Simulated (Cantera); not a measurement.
A Cantera script and what it prints.

```python
import numpy as np
import cantera as ct

gas_names = """
    C CF CF2 CF3 CF4 C2 C2F2 C2F4 C3 C4 C5 F F2
""".split()
cond_names = """
    C(gr)
""".split()


# ... load() reads the species with a 1 bar reference pressure and builds the phases ...
atoms = {
    'C2F6': {'C': 2, 'F': 6},
}
top_T = {'C(gr)': 4500}  # K; cautious upper limits of use, not melting points


# ... equilibrate(T, P, feed) seeds the gas with the atoms and calls Mixture.equilibrate('TP', solver="vcs", rtol=1e-11, max_steps=5000) ...
results = []
feed = {'C2F6': 1}  # mol
P = 13332.2  # Pa
for T in [1098, 1298, 1498, 1698, 1898, 2098, 2298, 2498, 2698, 2898, 3098, 3298]:
    mix = equilibrate(T, P, feed)
    results.append((T, P, feed, dict(zip(mix.species_names, mix.species_moles))))

top = {s: max(r[3][s] / sum(r[3][g] for g in gas_names) for r in results) for s in gas_names}
cols = sorted((s for s in top if top[s] > 0.0001), key=lambda s: -top[s])[:8]
seen = [c for c in cond_names if any(r[3].get(c, 0) > 1e-12 for r in results)]
print("log10 of partial pressures in bar; condensed amounts in mol")
print(f"{'T/K':>10s}" + "".join(f"{s[:9]:>10s}" for s in cols + seen))
for T, P, feed, n in results:
    ng = sum(n[g] for g in gas_names)
    print(f"{T:10.4g}" + "".join(f"{np.log10(max(n[s] / ng * P / 1e5, 1e-99)):10.3f}" for s in cols)
          + "".join(f"{n.get(c, 0):10.4g}" for c in seen))
```

It prints:

```
log10 of partial pressures in bar; condensed amounts in mol
       T/K       CF4         F       CF2        CF        C3       CF3         C        C2     C(gr)
      1098    -0.875    -9.956    -8.388   -15.907   -28.359    -8.061   -25.931   -29.434       0.5
      1298    -0.875    -7.639    -6.325   -12.339   -22.242    -6.391   -20.659   -23.332       0.5
      1498    -0.875    -5.939    -4.820    -9.729   -17.777    -5.170   -16.798   -18.870    0.4999
      1698    -0.876    -4.638    -3.676    -7.741   -14.378    -4.241   -13.848   -15.466    0.4987
      1898    -0.882    -3.613    -2.781    -6.177   -11.709    -3.515   -11.523   -12.788    0.4904
      2098    -0.913    -2.789    -2.074    -4.922    -9.559    -2.948    -9.643   -10.625    0.4518
      2298    -1.027    -2.130    -1.538    -3.911    -7.793    -2.548    -8.092    -8.844    0.3206
      2498    -1.360    -1.636    -1.209    -3.124    -6.317    -2.392    -6.791    -7.353   0.02062
      2698    -1.991    -1.251    -1.206    -2.694    -5.670    -2.571    -5.885    -6.488         0
      2898    -3.055    -1.143    -1.278    -2.175    -3.995    -3.023    -4.732    -4.997   0.05982
      3098    -4.161    -1.050    -1.521    -1.901    -3.067    -3.596    -3.903    -4.052    0.3061
      3298    -5.365    -1.017    -1.870    -1.746    -2.361    -4.284    -3.211    -3.294         0
```

These are equilibrium values from Cantera (NASA tables, ideal gas, pure condensed phases), not measurements of a reactor. The feed counts by its element totals alone. The tables' values for C2F4 are old estimates; treat these amounts as uncertain. Gases not in the tables: C2F6 and larger saturated fluorocarbons.
